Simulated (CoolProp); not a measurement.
A single-stage vapour-compression cycle with the fluid: evaporating at 316.15 K (dew point), condensing at 345.15 K (bubble point), superheat 5 K, subcooling 2 K, compressor efficiency 0.75, no pressure losses. The same conditions are run with several fluids, on thermodynamics alone (safety and materials aside).

Computed with CoolProp (reference Helmholtz-energy equation of state of each fluid (1-butene: Lemmon 2005; n-hexane: Thol 2019; R11: Jacobsen 1992; R152A: Outcalt 1996; R365MFC: Lemmon 2016; acetone: Lemmon 2006)).

```json
[
 {"fluid": "1-butene", "cooling COP": "7.09", "pressure ratio": "2.02", "discharge temperature (K)": "352.7", "refrigerating effect (kJ/kg)": "281", "volumetric capacity (kJ/m³)": "3310"},
 {"fluid": "n-hexane", "cooling COP": "7.38", "pressure ratio": "2.68", "discharge temperature (K)": "345.3", "refrigerating effect (kJ/kg)": "298", "volumetric capacity (kJ/m³)": "411"},
 {"fluid": "R11", "cooling COP": "7.49", "pressure ratio": "2.24", "discharge temperature (K)": "358.9", "refrigerating effect (kJ/kg)": "152", "volumetric capacity (kJ/m³)": "1580"},
 {"fluid": "R152A", "cooling COP": "6.78", "pressure ratio": "2.00", "discharge temperature (K)": "361.3", "refrigerating effect (kJ/kg)": "209", "volumetric capacity (kJ/m³)": "6200"},
 {"fluid": "R365MFC", "cooling COP": "7.23", "pressure ratio": "2.51", "discharge temperature (K)": "345.1", "refrigerating effect (kJ/kg)": "153", "volumetric capacity (kJ/m³)": "996"},
 {"fluid": "acetone", "cooling COP": "7.62", "pressure ratio": "2.68", "discharge temperature (K)": "366.7", "refrigerating effect (kJ/kg)": "463", "volumetric capacity (kJ/m³)": "662"}
]
```

The compression ends wet for: R365MFC.
